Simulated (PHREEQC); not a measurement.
PHREEQC input (ion-association model, phreeqc.dat):

```
SOLUTION 1
  temp 60
  units mmol/kgw
  pH 7 charge
END
USE solution 1
INCREMENTAL_REACTIONS true
KINETICS 1
  Quartz
    -formula SiO2
    -m0 0.03
    -parms 1.1 1
  -steps 125000 125000 125000 125000 125000 125000 125000 125000 125000 125000 125000 125000 125000 125000 125000 125000
  -cvode true
EQUILIBRIUM_PHASES 1
  CO2(g) -1.5 10
  O2(g) -0.68 10
SELECTED_OUTPUT 1
  -reset false
  -pH true
  -pe true
  -ionic_strength true
  -water true
  -kinetic_reactants Quartz
  -totals C Si C(-4) C(4)
  -molalities H+ H4SiO4 CO3-2 OH- O2 HCO3- CO2 (CO2)2 H3SiO4- H2SiO4-2
  -saturation_indices Quartz
PRINT
  -reset false
END
```

Selected output (columns that matter, 9 of 16 rows; time (s) added in front):

```
time (s)	Si	m_H4SiO4	si_Quartz	dk_Quartz
125000	3.7985e-09	3.7984e-09	-4.9012	-3.7985e-09
375000	1.1395e-08	1.1395e-08	-4.4241	-3.7984e-09
625000	1.8992e-08	1.8992e-08	-4.2023	-3.7983e-09
875000	2.6588e-08	2.6588e-08	-4.0561	-3.7982e-09
1.125e+06	3.4185e-08	3.4184e-08	-3.947	-3.7981e-09
1.25e+06	3.7983e-08	3.7982e-08	-3.9013	-3.7981e-09
1.5e+06	4.5579e-08	4.5578e-08	-3.8221	-3.798e-09
1.75e+06	5.3175e-08	5.3173e-08	-3.7551	-3.7979e-09
2e+06	6.077e-08	6.0769e-08	-3.6971	-3.7978e-09
```

Away from 25 °C the constants follow the database's enthalpies or fits; those with neither stay at their 25 °C values.
